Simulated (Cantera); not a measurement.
**Premixed flame**

A freely propagating, adiabatic, planar premixed flame of 6.70 % C2H6, 19.6 % O2, 73.7 % N2, equivalence ratio 1.2, unburnt at 400 K and 1.09 atm; mixture-averaged transport, grid criteria slope 0.08 and curve 0.16, no radiation.

Detailed kinetics in Cantera: GRI-Mech 3.0 (53 species, 325 reactions). Burning velocities carry a grid error of a few per cent, more on coarse grids.

```
z (mm)   T (K)  u (m/s)   x C2H6     x O2   x H2O2    x N2O    x C2H4    x CH2O
-------  -----  -------  -------  -------  -------  -------  --------  --------
-0.935     400    0.648   0.0669    0.195  5.67e-8    <1e-8   2.32e-7   9.56e-8
-0.624     402    0.654   0.0667    0.195  8.44e-7    <1e-8   5.12e-6   2.16e-6
-0.468     412    0.672   0.0664    0.193  4.19e-6    <1e-8   3.26e-5   1.39e-5
-0.312     486    0.802   0.0644    0.186  2.82e-5    <1e-8  0.000388  0.000167
-0.156     947     1.61   0.0453    0.143  8.56e-5    <1e-8   0.00420   0.00173
-0.0780   1387     2.42   0.0197   0.0983  4.06e-5  1.74e-8   0.00694   0.00207
0         1781     3.17  0.00141   0.0500  1.87e-6  3.31e-8   0.00326  0.000767
0.0780    1958     3.49  6.17e-6   0.0217  3.10e-7  4.60e-8  0.000202  0.000124
0.156     2006     3.57    <1e-8   0.0110  1.87e-7  5.09e-8   4.11e-6   1.09e-5
0.312     2043     3.61    <1e-8  0.00593  1.54e-7  4.76e-8     <1e-8   5.35e-8
0.624     2085     3.67    <1e-8  0.00421  1.21e-7  4.25e-8     <1e-8     <1e-8
1.25      2134     3.75    <1e-8  0.00290  8.78e-8  3.82e-8     <1e-8     <1e-8
2.49      2182     3.82    <1e-8  0.00167  5.75e-8  3.27e-8     <1e-8     <1e-8
```
x: mole fraction of selected species; z is measured from the peak of heat release.

```
Quantity                      Value
------------------------  ---------
laminar burning velocity  64.7 cm/s
thermal thickness          0.312 mm
peak x(H2O2)                8.57e-5
peak x(C2H4)                0.00697
peak x(CH2O)                0.00222
grid points                     149
```
